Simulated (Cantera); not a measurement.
An adiabatic, constant-volume homogeneous reactor starts with CH4 : O2 : N2 = 1 : 1.54 : 14 (molar parts), at 1675 K and 2000000 Pa. Integrator tolerance rtol = 1e-08.

Detailed kinetics in Cantera: GRI-Mech 3.0 (53 species, 325 reactions). The pressure lies above the range GRI-Mech 3.0 was tuned for (to about 10 atm).

Problem. What does this change do: pressure from 2000000 Pa to 101000 Pa?

Solution. 
```json
[
 {"quantity": "time of steepest temperature rise", "before": "53.7 µs", "after": "0.498 ms"},
 {"quantity": "temperature at 0.300 s", "before": "2735 K", "after": "2640 K"},
 {"quantity": "equilibrium temperature", "before": "2735 K", "after": "2640 K"},
 {"quantity": "x(CH4) at 0.300 s", "before": "4.84e-12 (gas-phase equilibrium 5.50e-12)", "after": "<1e-12 (gas-phase equilibrium <1e-12)"},
 {"quantity": "x(O2) at 0.300 s", "before": "0.000181 (gas-phase equilibrium 0.000181)", "after": "0.00122 (gas-phase equilibrium 0.00122)"},
 {"quantity": "x(HO2) at 0.300 s", "before": "2.95e-7 (gas-phase equilibrium 2.95e-7)", "after": "4.52e-7 (gas-phase equilibrium 4.52e-7)"},
 {"quantity": "x(H2O) at 0.300 s", "before": "0.0949 (gas-phase equilibrium 0.0949)", "after": "0.0890 (gas-phase equilibrium 0.0890)"},
 {"quantity": "x(CH2O) at 0.300 s", "before": "9.76e-9 (gas-phase equilibrium 9.76e-9)", "after": "5.45e-10 (gas-phase equilibrium 5.45e-10)"},
 {"quantity": "x(H2O2) at 0.300 s", "before": "8.29e-8 (gas-phase equilibrium 8.29e-8)", "after": "3.74e-8 (gas-phase equilibrium 3.74e-8)"}
]
```

Problem. What does this change do: initial temperature 1675 to 1525 K?

Solution. 
| quantity | before | after |
|---|---|---|
| time of steepest temperature rise | 53.7 µs | 0.205 ms |
| temperature at 0.300 s | 2735 K | 2613 K |
| equilibrium temperature | 2735 K | 2613 K |
| x(CH4) at 0.300 s | 4.84e-12 (gas-phase equilibrium 5.50e-12) | 7.91e-12 (gas-phase equilibrium 8.90e-12) |
| x(O2) at 0.300 s | 0.000181 (gas-phase equilibrium 0.000181) | 6.30e-5 (gas-phase equilibrium 6.30e-5) |
| x(HO2) at 0.300 s | 2.95e-7 (gas-phase equilibrium 2.95e-7) | 1.03e-7 (gas-phase equilibrium 1.03e-7) |
| x(H2O) at 0.300 s | 0.0949 (gas-phase equilibrium 0.0949) | 0.0959 (gas-phase equilibrium 0.0959) |
| x(CH2O) at 0.300 s | 9.76e-9 (gas-phase equilibrium 9.76e-9) | 9.93e-9 (gas-phase equilibrium 9.93e-9) |
| x(H2O2) at 0.300 s | 8.29e-8 (gas-phase equilibrium 8.29e-8) | 4.02e-8 (gas-phase equilibrium 4.02e-8) |

Problem. What does this change do: initial temperature 1675 to 1750 K?

Solution. 
| quantity | before | after |
|---|---|---|
| time of steepest temperature rise | 53.7 µs | 28.8 µs |
| temperature at 0.300 s | 2735 K | 2793 K |
| equilibrium temperature | 2735 K | 2793 K |
| x(CH4) at 0.300 s | 4.84e-12 (gas-phase equilibrium 5.50e-12) | 4.00e-12 (gas-phase equilibrium 4.57e-12) |
| x(O2) at 0.300 s | 0.000181 (gas-phase equilibrium 0.000181) | 0.000283 (gas-phase equilibrium 0.000283) |
| x(HO2) at 0.300 s | 2.95e-7 (gas-phase equilibrium 2.95e-7) | 4.62e-7 (gas-phase equilibrium 4.62e-7) |
| x(H2O) at 0.300 s | 0.0949 (gas-phase equilibrium 0.0949) | 0.0942 (gas-phase equilibrium 0.0942) |
| x(CH2O) at 0.300 s | 9.76e-9 (gas-phase equilibrium 9.76e-9) | 9.78e-9 (gas-phase equilibrium 9.78e-9) |
| x(H2O2) at 0.300 s | 8.29e-8 (gas-phase equilibrium 8.29e-8) | 1.13e-7 (gas-phase equilibrium 1.13e-7) |
